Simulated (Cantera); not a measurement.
A perfectly stirred reactor is fed with 2.72 % CH3OH, 0.214 % O2, 97.1 % N2, at 1.01 bar; it is held at 925 K, and followed from long to short residence time.

Cantera simulation using GRI-Mech 3.0 (53 species, 325 reactions); the numbers are that mechanism's predictions, not measurements. GRI-Mech 3.0 was tuned for natural gas; its chemistry of methanol as a main component is partial and can be far from experiment.

x: mole fraction; the columns are a selection and need not sum to one.

```
τ (s)    x CH3OH     x O2      x H   x C2H  x CH2CO    x H2O2
-------  -------  -------  -------  ------  -------  --------
2.9      0.00202  8.64e-6  1.39e-7  <1e-12  8.20e-7   9.59e-6
1.2      0.00347  9.74e-6  1.81e-7  <1e-12  1.70e-6   2.79e-5
0.46     0.00623  1.20e-5  2.24e-7  <1e-12  3.19e-6   8.58e-5
0.19         ___      ___  2.29e-7  <1e-12      ___       ___
0.076     0.0272  0.00214   <1e-12  <1e-12   <1e-12  8.64e-12
0.030     0.0272  0.00214   <1e-12  <1e-12   <1e-12    <1e-12
0.012     0.0272  0.00214   <1e-12  <1e-12   <1e-12    <1e-12
0.0050    0.0272  0.00214   <1e-12  <1e-12   <1e-12    <1e-12
0.0020    0.0272  0.00214   <1e-12  <1e-12   <1e-12    <1e-12
0.00081   0.0272  0.00214   <1e-12  <1e-12   <1e-12    <1e-12
0.00033   0.0272  0.00214   <1e-12  <1e-12   <1e-12    <1e-12
```

Question: Complete the blanks.

Answer: 
- 0.19, x CH3OH: 0.0108
- 0.19, x O2: 1.77e-5
- 0.19, x CH2CO: 3.86e-6
- 0.19, x H2O2: 0.000239
